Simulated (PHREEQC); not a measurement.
Part of a PHREEQC output (ion-association model, phreeqc.dat) (species under 1e-09 mol/kgw left out):

```
Initial solution 1.

-----------------------------Solution composition------------------------------

	Elements           Molality       Moles

	C(4)              1.069e-05   1.069e-05  Equilibrium with CO2(g)
	K                 2.500e-02   2.500e-02
	P                 3.900e-02   3.900e-02

----------------------------Description of solution----------------------------

                                       pH  =   2.527      Charge balance
                                       pe  =   4.000
    Specific Conductance (µS/cm,  25°C)  = 3518
                        Density (g/cm³)  =   1.00013
                               Volume (L)  =   1.00464
                        Activity of water  =   0.999
                 Ionic strength (mol/kgw)  =   2.840e-02
                       Mass of water (kg)  =   1.000e+00
                 Total alkalinity (eq/kg)  =  -1.400e-02
                       Total CO2 (mol/kg)  =   1.069e-05
                       Temperature (°C)  =  25.00
                  Electrical balance (eq)  =   1.242e-14
 Percent error, 100*(Cat-|An|)/(Cat+|An|)  =   0.00
                               Iterations  =  17
                                  Total H  = 1.111044e+02
                                  Total O  = 5.566224e+01

----------------------------Distribution of species----------------------------

                                               Log       Log       Log    mole V
   Species          Molality    Activity  Molality  Activity     Gamma  cm³/mol

   H+              3.394e-03   2.974e-03    -2.469    -2.527    -0.057      0.00
   H2O             5.551e+01   9.989e-01     1.744    -0.000     0.000     18.07
C(4)          1.069e-05
   CO2             1.069e-05   1.076e-05    -4.971    -4.968     0.003     34.43
   HCO3-           1.872e-09   1.607e-09    -8.728    -8.794    -0.066     24.88
K             2.500e-02
   K+              2.500e-02   2.120e-02    -1.602    -1.674    -0.072      9.12
   KHPO4-          2.450e-08   2.104e-08    -7.611    -7.677    -0.066     38.27
P             3.900e-02
   H2PO4-          2.839e-02   2.438e-02    -1.547    -1.613    -0.066     33.37
   H3PO4           1.061e-02   1.068e-02    -1.974    -1.972     0.003     47.41
   HPO4-2          9.460e-07   5.089e-07    -6.024    -6.293    -0.269      7.23
   KHPO4-          2.450e-08   2.104e-08    -7.611    -7.677    -0.066     38.27

------------------------------Saturation indices-------------------------------

  Phase               SI** log IAP   log K(298 K,   1 atm)

  CO2(g)           -3.50     -4.97   -1.47  CO2	 Pressure   0.0 atm, phi 1.000
  H2(g)           -13.10    -16.20   -3.10  H2
  H2O(g)           -1.50     -0.00    1.50  H2O
  O2(g)           -57.08    -59.97   -2.89  O2

**For a gas, SI = log10(fugacity). Fugacity = pressure * phi / 1 atm.
  For ideal gases, phi = 1.
```

Problem. What share of the P does its main species hold, and what mean charge does dissolved P carry?

Solution. H2PO4- holds 73 % of the P; over all its species the charge per P is -0.73.

Precipitation was switched off in this run. Complexes and solids missing from the database can't appear. Rows of some solids may be left out of the saturation table. The pe isn't typed and stays at its default of 4, so the indices of metals, sulfur and redox gases mean little.
